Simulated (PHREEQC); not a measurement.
# Arsenic or selenium liquor (model solution)

Dissolve 0.073 mol NaAsO2 and 0.0038 mol NaCl per kg of water at 35 °C. Closed to the air; pH follows from the charge balance.

All values are PHREEQC results (ion-association model, wateq4f.dat), not measurements.

| Item | Result |
|---|---|
| pH | 10.66 |
| ionic strength | 0.0768 mol/kgw |
| total alkalinity | 73.0 meq/kg |

```json
[
 {"species": "Na+", "molality": "0.0768", "activity": "0.0611", "log γ": "-0.100"},
 {"species": "H2AsO3-", "molality": "0.0718", "activity": "0.0569", "log γ": "-0.101"},
 {"species": "Cl-", "molality": "0.00380", "activity": "0.00296", "log γ": "-0.108"},
 {"species": "H3AsO3", "molality": "0.00121", "activity": "0.00124", "log γ": "0.008"},
 {"species": "OH-", "molality": "0.00119", "activity": "0.000929", "log γ": "-0.109"},
 {"species": "HAsO3-2", "molality": "1.98e-5", "activity": "7.82e-6", "log γ": "-0.403"}
]
```

This is a speciation only: nothing precipitates in the calculation. Species that the database lacks are ignored.
